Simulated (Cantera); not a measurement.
## Dilute partial oxidation

An isothermal, constant-pressure homogeneous reactor starts with 0.474 % C₂H₆, 2.71 % O₂, 96.8 % N₂, equivalence ratio 0.61, at 1200 K and 760 Torr.

Model: GRI-Mech 3.0 (53 species, 325 reactions), integrated in Cantera.

| t (s) | x C₂H₆ | x O₂ | x NO₂ | x C₂H₂ | x CH₂ | x HCO | x CO₂ |
|---|---|---|---|---|---|---|---|
| 9.00e-6 | 0.00474 | 0.0271 | <1e-12 | <1e-12 | <1e-12 | <1e-12 | <1e-12 |
| 2.17e-5 | 0.00474 | 0.0271 | <1e-12 | <1e-12 | <1e-12 | <1e-12 | <1e-12 |
| 5.22e-5 | 0.00474 | 0.0271 | <1e-12 | <1e-12 | <1e-12 | <1e-12 | <1e-12 |
| 0.000126 | 0.00474 | 0.0271 | <1e-12 | <1e-12 | <1e-12 | <1e-12 | 1.47e-11 |
| 0.000303 | 0.00474 | 0.0271 | <1e-12 | 1.05e-11 | 5.18e-12 | <1e-12 | 3.58e-10 |
| 0.000731 | 0.00470 | 0.0271 | <1e-12 | 2.03e-9 | 6.10e-11 | 1.12e-10 | 1.07e-8 |
| 0.00176 | 0.00391 | 0.0267 | <1e-12 | 1.09e-6 | 5.68e-9 | 3.28e-8 | 8.04e-7 |
| 0.00424 | 9.02e-10 | 0.0143 | 4.92e-11 | 5.76e-9 | 1.66e-8 | 6.01e-8 | 0.00239 |
| 0.0102 | <1e-12 | 0.0111 | 9.68e-10 | <1e-12 | <1e-12 | 1.18e-10 | 0.00812 |
| 0.0246 | <1e-12 | 0.0106 | 3.23e-9 | <1e-12 | <1e-12 | 2.17e-12 | 0.00921 |
| 0.0593 | <1e-12 | 0.0105 | 6.49e-9 | <1e-12 | <1e-12 | <1e-12 | 0.00942 |
| 0.143 | <1e-12 | 0.0105 | 6.73e-9 | <1e-12 | <1e-12 | <1e-12 | 0.00946 |
| 0.345 | <1e-12 | 0.0105 | 4.01e-9 | <1e-12 | <1e-12 | <1e-12 | 0.00946 |
| 0.830 | <1e-12 | 0.0105 | 1.93e-9 | <1e-12 | <1e-12 | <1e-12 | 0.00947 |
| 2.00 | <1e-12 | 0.0105 | 1.24e-9 | <1e-12 | <1e-12 | <1e-12 | 0.00947 |
x: mole fraction; the columns are a selection and need not sum to one.

Equilibrium at this temperature and pressure: C₂H₆ <1e-12, O₂ 0.0105, NO₂ 1.84e-7, C₂H₂ <1e-12, CH₂ <1e-12, HCO <1e-12, CO₂ 0.00947 (gas phase only).
